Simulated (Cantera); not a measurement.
Feed: 1 mol CO, 0.26 mol CO2, 2.3 mol N2, 0.63 mol H2O, at 13300 Pa.

These are equilibrium values from Cantera (NASA tables, ideal gas, pure condensed phases), not measurements of a reactor. Candidate condensed phases: C, C6H6, C7H8, C8H18, H2O; 136 gas species. Rates play no part. All values below are at 1850 °C.

Base state: N2 0.548, CO 0.197, H2O 0.108, CO2 0.103, H2 0.0409, H 0.00199, OH 0.000648, NO 9.59e-5 (mole fractions); condensed: gas only.

Task: What changes in the equilibrium state with this change: CO replaced by acetone?

Result: 
```tsv
species	before	after
H2	0.0409	0.439
N2	0.548	0.279
CO	0.197	0.265
H2O	0.108	1.15e-6
CO2	0.103	1.38e-7
HCN	2.57e-9	0.00815
C2H2 (acetylene)	<1e-9	0.000728
HNC	<1e-9	0.000571
C(graphite), mol	0	1.03
```
The feed counts by its element totals alone.
